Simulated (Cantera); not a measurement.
**CHF3 + Si + H2 (fluorocarbon and chlorocarbon gases)**

Input: 1 mol CHF3, 0.83 mol Si, a varied amount of H2, held at 10000 Pa.

These are equilibrium values from Cantera (NASA tables, ideal gas, pure condensed phases), not measurements of a reactor. Candidate condensed phases: C, C6H6, C7H8, C8H18, Si, SiC; 113 gas species. The tables' values for SiF2, SiF3 are old estimates. Equilibrium is a limit: real reactors are often held back by kinetics, nucleation or transport.

Task: Map the stable condensed phases over T = 1850, 1950, 2050, 2150, 2250, 2350, 2450, 2550, 2650, 2750 °C and n(H2) in mol = 1.7, 2, 2.3, 2.6, 3, 3.5, 4.1, 4.7, 5.4, 6.3, 7.2, 8.3.

Result: 
```
T in °C \ n(H2) in mol
         1.7   2 2.3 2.6   3 3.5 4.1 4.7 5.4 6.3 7.2 8.3
   2750    A   A   A   A   A   A   A   A   A   B   B   B
   2650    A   A   A   A   A   A   A   A   A   A   A   B
   2550    A   A   A   A   A   A   A   A   A   A   A   A
   2450    A   A   A   A   A   A   A   A   A   A   A   A
   2350    A   A   A   A   A   A   A   A   A   A   A   A
   2250    A   A   A   A   A   A   A   A   A   A   A   A
   2150    A   A   A   A   A   A   A   A   A   A   A   A
   2050    A   A   A   A   A   A   A   A   A   A   A   A
   1950    A   A   A   A   A   A   A   A   A   A   A   A
   1850    A   A   A   A   A   A   A   A   A   A   A   C
```
A: C; B: gas only; C: C + SiC.
